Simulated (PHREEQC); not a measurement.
0.013 g of hydrous ferric oxide (600 m²/g; 0.2 weak and 0.005 strong sites per Fe, Dzombak-Morel constants, diffuse double layer) in 1 kg of water with 0.005 mol/kgw of an inert sodium salt and 0.0018 mmol/kgw PbCl2, 6.4e-05 mmol/kgw CdCl2 and 0.047 mmol/kgw Ag2SO4, at 25 °C; the pH is set by adding NaOH or the inert anion's acid. O2 is buffered at 0.21 atm. CO2 from the air is kept out. No solid was allowed to form.

Computed with PHREEQC (ion-association model, wateq4f.dat).

**Question.** Predict Ag sorbed (%), surface charge σ (C/m²) at pH = 10, 10.67.

**Answer.** 
```csv
pH,Ag sorbed (%),surface charge σ (C/m²)
10,20.2,-0.017
10.67,24.5,-0.021
```

Along this series the solution becomes supersaturated in solids that the run did not let form, among them Cerargyrite, Ag2O. Species that the database lacks are ignored.
